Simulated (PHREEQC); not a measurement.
Part of a PHREEQC output (ion-association model, wateq4f.dat) (species under 1e-09 mol/kgw left out):

```
Initial solution 1.

-----------------------------Solution composition------------------------------

	Elements           Molality       Moles

	As(5)             2.500e-04   2.500e-04
	Cl                5.900e-05   5.900e-05
	Na                5.900e-05   5.900e-05
	Ni                3.300e-02   3.300e-02
	S(6)              1.260e-01   1.260e-01

----------------------------Description of solution----------------------------

                                       pH  =   1.103      Charge balance
                                       pe  =   4.000
                        Activity of water  =   0.996
                 Ionic strength (mol/kgw)  =   1.937e-01
                       Mass of water (kg)  =   1.000e+00
                 Total alkalinity (eq/kg)  =  -1.862e-01
                       Temperature (°C)  =  25.00
                  Electrical balance (eq)  =  -2.281e-13
 Percent error, 100*(Cat-|An|)/(Cat+|An|)  =  -0.00
                               Iterations  =  11
                                  Total H  = 1.111992e+02
                                  Total O  = 5.601122e+01

----------------------------Distribution of species----------------------------

                                               Log       Log       Log    mole V
   Species          Molality    Activity  Molality  Activity     Gamma  cm³/mol

   H+              9.886e-02   7.897e-02    -1.005    -1.103    -0.098      0.00
   H2O             5.551e+01   9.958e-01     1.744    -0.002     0.000     18.07
As(5)         2.500e-04
   H3AsO4          2.296e-04   2.401e-04    -3.639    -3.620     0.019     (0)
   H2AsO4-         2.038e-05   1.524e-05    -4.691    -4.817    -0.126     (0)
Cl            5.900e-05
   Cl-             5.803e-05   4.145e-05    -4.236    -4.382    -0.146     (0)
   NiCl+           9.677e-07   7.236e-07    -6.014    -6.141    -0.126     (0)
Na            5.900e-05
   Na+             5.665e-05   4.222e-05    -4.247    -4.374    -0.128     (0)
   NaSO4-          2.348e-06   1.756e-06    -5.629    -5.755    -0.126     (0)
Ni            3.300e-02
   Ni+2            2.223e-02   6.950e-03    -1.653    -2.158    -0.505     (0)
   NiSO4           1.076e-02   1.125e-02    -1.968    -1.949     0.019     (0)
   Ni(SO4)2-2      1.603e-05   5.013e-06    -4.795    -5.300    -0.505     (0)
   NiCl+           9.677e-07   7.236e-07    -6.014    -6.141    -0.126     (0)
S(6)          1.260e-01
   HSO4-           8.716e-02   6.373e-02    -1.060    -1.196    -0.136     (0)
   SO4-2           2.805e-02   8.300e-03    -1.552    -2.081    -0.529     (0)
   NiSO4           1.076e-02   1.125e-02    -1.968    -1.949     0.019     (0)
   Ni(SO4)2-2      1.603e-05   5.013e-06    -4.795    -5.300    -0.505     (0)
   NaSO4-          2.348e-06   1.756e-06    -5.629    -5.755    -0.126     (0)

------------------------------Saturation indices-------------------------------

  Phase               SI** log IAP   log K(298 K,   1 atm)

  As2O5(cr)       -15.46     -7.23    8.23  As2O5
  Bunsenite       -12.40      0.05   12.45  NiO
  H2(g)           -10.21    -13.36   -3.15  H2
  H2O(g)           -1.51     -0.00    1.51  H2O
  Halite          -10.34     -8.76    1.58  NaCl
  Mirabilite       -9.73    -10.85   -1.11  Na2SO4:10H2O
  Morenosite       -1.89     -4.25   -2.36  NiSO4:7H2O
  Ni(OH)2         -10.76      0.04   10.80  Ni(OH)2
  Ni3(AsO4)2:8H2O -23.82    -49.33  -25.51  Ni3(AsO4)2:8H2O
  Ni4(OH)6SO4     -36.11     -4.11   32.00  Ni4(OH)6SO4
  O2(g)           -62.78    -65.67   -2.89  O2
  Retgersite       -2.21     -4.25   -2.04  NiSO4:6H2O
  Thenardite      -10.65    -10.83   -0.18  Na2SO4

**For a gas, SI = log10(fugacity). Fugacity = pressure * phi / 1 atm.
  For ideal gases, phi = 1.
```

**Question.** What share of the Ni does its main species hold, and what mean charge does dissolved Ni carry?

**Answer.** Ni+2 holds 67 % of the Ni; over all its species the charge per Ni is 1.35.

This is a speciation only: nothing precipitates in the calculation. The database has no arsenate complexes of Ni. Rows of some solids may be left out of the saturation table. The pe isn't typed and stays at its default of 4, so the indices of metals, sulfur and redox gases mean little.
